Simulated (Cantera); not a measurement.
Feed: 1 mol Al, 2.7 mol NH3, 23 mol H2, 0.86 mol CO.

These are equilibrium values from Cantera (NASA tables, ideal gas, pure condensed phases), not measurements of a reactor. Candidate condensed phases: Al, AlN, Al2O3, C, C6H6, C7H8, C8H18, H2O; 148 gas species. Mutual solubility and eutectic melting of coexisting phases are not modelled. Rates play no part.

Problem. What condenses at these points (T in K, P in Pa): (1200, 370); (1150, 10); (1100, 82000); (1250, 10); (1275, 3000000)?

Solution. 
```
T (K)  P in Pa  condensed phases  Al condensed (%)
-----  -------  ----------------  ----------------
1200       370   AlN + Al2O3 + C             100.0
1150        10   AlN + Al2O3 + C             100.0
1100     82000   AlN + Al2O3 + C             100.0
1250        10       AlN + Al2O3             100.0
1275   3000000       AlN + Al2O3             100.0
```
